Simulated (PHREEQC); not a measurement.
# Acid mine or pickling water (model solution)

Synthetic water in mmol/kgw, 83 °C, pH 1.98, pe 10.5: Na 184; K 5.32; Ca 24.2; Mg 4.8; Cl 98.4; S(6) 126; Fe(3) 11.1; Cd 0.256.

Valence states are taken as typed.

Model: ion-association model, wateq4f.dat, run in PHREEQC.

Task: Give the saturation index SI = log(IAP/K) of Mirabilite (Na2SO4:10H2O), Hematite (Fe2O3), Goethite (FeOOH), Halite (NaCl), before anything precipitates. Which could form?

Result: Mirabilite -5.11; Hematite +10.08; Goethite +3.92; Halite -3.80. Supersaturated: Hematite, Goethite. (pH 1.98.)

Constants without temperature data keep their 25 °C values here.
